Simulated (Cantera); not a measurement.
Mixture: 12.8 % C2H4, 18.3 % O2, 68.8 % N2, at 34.0 bar, adiabatic and at constant pressure. Ignition delay is the time to a rise of 400 K.

Model: GRI-Mech 3.0 (53 species, 325 reactions), integrated in Cantera. GRI-Mech 3.0 was tuned for natural gas; its chemistry of ethylene as a main component is partial and can be far from experiment. The pressure lies above the range GRI-Mech 3.0 was tuned for (to about 10 atm).

Q: Predict: delay at 1023 K; delay at 1123 K; delay at 1223 K; delay at 1323 K; apparent activation energy between 1273 and 1373 K.

A: 
```
Quantity                                                 Value
--------------------------------------------------  ----------
delay at 1023 K                                        10.9 ms
delay at 1123 K                                        3.14 ms
delay at 1223 K                                       0.508 ms
delay at 1323 K                                        69.1 µs
apparent activation energy between 1273 and 1373 K  280 kJ/mol
```
